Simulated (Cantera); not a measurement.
Charge: 1 mol PbO, 0.81 mol CO, 8.9 mol N2, 4.2 mol C, at 1250 K and 75.0 Torr.

Equilibrium computed with Cantera from the NASA thermochemical tables; the gas is ideal and each condensed phase is pure. Candidate condensed phases: C, Pb, PbO, PbO2, Pb3O4; 27 gas species. Rates play no part.

Base state: N2 0.820, CO 0.167, Pb 0.0134, CO2 2.67e-5 (mole fractions); condensed: C(graphite) + Pb(l).

What changes in the equilibrium state with this change: PbO replaced by SiO2?


```
species               before    after
-------------------  -------  -------
N2                     0.820    0.880
CO                     0.167    0.120
CO2                  2.67e-5  1.37e-5
Pb                    0.0134        0
C(graphite), mol        3.20     3.82
Pb(l), mol             0.855        0
SiO2(β-quartz), mol        0    0.746
Si2N2O(s), mol             0    0.127
```
N2 is the only nitrogen source here; it is nearly inert below about 1500 K, so the nitride shown seldom forms there in practice. Mutual solubility and eutectic melting of coexisting phases are not modelled. The tables hold silica as quartz up to 1696 K and as liquid above; real silica turns to tridymite and cristobalite and melts near 1996 K. Further candidate phases: Si, SiC, SiO2, Si2N2O, Si3N4.
